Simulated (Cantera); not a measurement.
Cantera with NASA thermochemical tables; ideal gases at 1 bar, condensed phases pure. Values are per mole of reaction as written; species without (g) are pure solids or liquids, kept so even where they would boil at 1 bar. VN, VO: taken at fixed stoichiometry.

Task: Between 1175 and 2175 K, where is each reaction favourable under standard conditions?
- 4 VO + O₂(g) → 2 V₂O₃
- 8 V + 3 N₂O(g) → V₂O₃ + 6 VN

Result: 
- 4 VO + O₂(g) → 2 V₂O₃: ΔG° is -521 kJ at 1175 K and -349 kJ at 2175 K; it stays negative (K > 1). ΔH° is -921 kJ and ΔS° -263 J/K at 2175 K.
- 8 V + 3 N₂O(g) → V₂O₃ + 6 VN: ΔG° is -2128 kJ at 1175 K and -1639 kJ at 2175 K; it stays negative (K > 1). ΔH° is -2675 kJ and ΔS° -477 J/K at 2175 K.
